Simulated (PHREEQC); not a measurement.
Make-up at 31 °C: 0.87 mol NaCl and 0.019 mol H3BO3 per kg of water. Closed to the air; pH follows from the charge balance.

Equilibrium calculation in PHREEQC: Pitzer model, pitzer.dat.

```json
[
 {"quantity": "pH", "before": "5.30", "after": "5.27"},
 {"quantity": "ionic strength (mol/kgw)", "before": "0.870", "after": "1.53"},
 {"quantity": "B(OH)4- (mol/kgw)", "before": "5.34e-6", "after": "5.20e-6"},
 {"quantity": "B3O3(OH)4- (mol/kgw)", "before": "1.41e-7", "after": "1.14e-7"},
 {"quantity": "SI of Boric_acid,s (B(OH)3)", "before": "-1.70", "after": "-1.72"}
]
```

Q: Name the change that produced these shifts.
A) 0.66 mol/kgw KCl added
B) H3BO3 from 0.019 to 0.0038 mol/kgw
C) H3BO3 from 0.019 to 0.19 mol/kgw
D) NaCl left out

A: A, 0.66 mol/kgw KCl added

This is a speciation only: nothing precipitates in the calculation. In brines, pH and single-ion activities rest on the MacInnes convention.
